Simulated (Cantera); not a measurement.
## Dilute partial oxidation

An isothermal, constant-pressure homogeneous reactor starts with 0.982 % C₂H₆, 0.815 % O₂, 98.2 % N₂, equivalence ratio 4.2, at 1598 K and 0.987 atm.

Cantera simulation using GRI-Mech 3.0 (53 species, 325 reactions); the numbers are that mechanism's predictions, not measurements.

```tsv
t (s)	x C₂H₆	x O₂	x H₂O	x H	x CO	x CH₂O
2.00e-6	0.00976	0.00815	2.88e-8	4.41e-7	5.97e-10	3.98e-8
1.83e-5	0.00908	0.00812	2.55e-5	3.71e-5	3.04e-6	7.45e-6
0.000168	0.00102	0.00609	0.00178	0.000173	0.00150	0.000116
0.00154	1.15e-5	0.000657	0.00631	8.48e-5	0.00722	2.31e-6
0.0141	9.06e-7	5.06e-5	0.00686	1.32e-5	0.00772	1.22e-7
0.130	2.51e-7	1.02e-7	0.00672	6.86e-6	0.00771	2.94e-8
1.19	1.31e-7	1.51e-12	0.00599	7.30e-6	0.00806	1.98e-8
10.9	4.32e-8	<1e-12	0.00355	7.99e-6	0.0111	5.43e-9
100	2.89e-9	<1e-12	0.000406	8.72e-6	0.0153	2.89e-10
```
x: mole fraction; the columns are a selection and need not sum to one.

Equilibrium at this temperature and pressure: C₂H₆ 1.29e-11, O₂ <1e-12, H₂O 5.28e-8, H 8.81e-6, CO 0.0159, CH₂O 1.84e-10 (gas phase only).
